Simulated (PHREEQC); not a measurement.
Part of a PHREEQC output (ion-association model, wateq4f.dat) (species under 1e-09 mol/kgw left out):

```
Initial solution 1.

-----------------------------Solution composition------------------------------

	Elements           Molality       Moles

	C(4)              2.200e-02   2.200e-02
	K                 4.400e-02   4.400e-02
	Si                7.800e-04   7.800e-04
	Tma               1.500e-02   1.500e-02

----------------------------Description of solution----------------------------

                                       pH  =  12.215      Charge balance
                                       pe  =   4.000
                        Activity of water  =   0.998
                 Ionic strength (mol/kgw)  =   8.094e-02
                       Mass of water (kg)  =   1.000e+00
                 Total alkalinity (eq/kg)  =   5.900e-02
                       Total CO2 (mol/kg)  =   2.200e-02
                       Temperature (°C)  =  20.00
                  Electrical balance (eq)  =   4.857e-17
 Percent error, 100*(Cat-|An|)/(Cat+|An|)  =   0.00
                               Iterations  =   9
                                  Total H  = 1.110291e+02
                                  Total O  = 5.558962e+01

----------------------------Distribution of species----------------------------

                                               Log       Log       Log    mole V
   Species          Molality    Activity  Molality  Activity     Gamma  cm³/mol

   OH-             1.428e-02   1.113e-02    -1.845    -1.954    -0.108     (0)
   H2O             5.551e+01   9.984e-01     1.744    -0.001     0.000     18.05
C(4)          2.200e-02
   CO3-2           2.184e-02   9.044e-03    -1.661    -2.044    -0.383     (0)
   HCO3-           1.631e-04   1.308e-04    -3.788    -3.883    -0.096     (0)
K             4.400e-02
   K+              4.400e-02   3.437e-02    -1.357    -1.464    -0.107     (0)
Si            7.800e-04
   H3SiO4-         6.752e-04   5.304e-04    -3.171    -3.275    -0.105     (0)
   H2SiO4-2        1.022e-04   4.235e-05    -3.990    -4.373    -0.383     (0)
   H4SiO4          2.574e-06   2.623e-06    -5.589    -5.581     0.008     (0)
Tma           1.500e-02
   Tma+            1.500e-02   1.178e-02    -1.824    -1.929    -0.105     (0)

------------------------------Saturation indices-------------------------------

  Phase               SI** log IAP   log K(293 K,   1 atm)

  Chalcedony       -1.97     -5.58   -3.61  SiO2
  CO2(g)           -8.31     -9.72   -1.41  CO2
  Cristobalite     -1.92     -5.58   -3.66  SiO2
  H2(g)           -32.43    -35.56   -3.13  H2
  H2O(g)           -1.64     -0.00    1.64  H2O
  O2(g)           -20.05    -22.91   -2.85  O2
  Quartz           -1.52     -5.58   -4.06  SiO2
  Silicagel        -2.51     -5.58   -3.07  SiO2
  SiO2(a)          -2.83     -5.58   -2.75  SiO2

**For a gas, SI = log10(fugacity). Fugacity = pressure * phi / 1 atm.
  For ideal gases, phi = 1.
```

Q: What share of the Si does its main species hold, and what mean charge does dissolved Si carry?

A: H3SiO4- holds 87 % of the Si; over all its species the charge per Si is -1.13.

Precipitation was switched off in this run. (CH3)4N+ isn't in the database: it is added as a free cation with an ion size of 4 Å. Rows of some solids may be left out of the saturation table. The pe isn't typed and stays at its default of 4, so the indices of metals, sulfur and redox gases mean little.
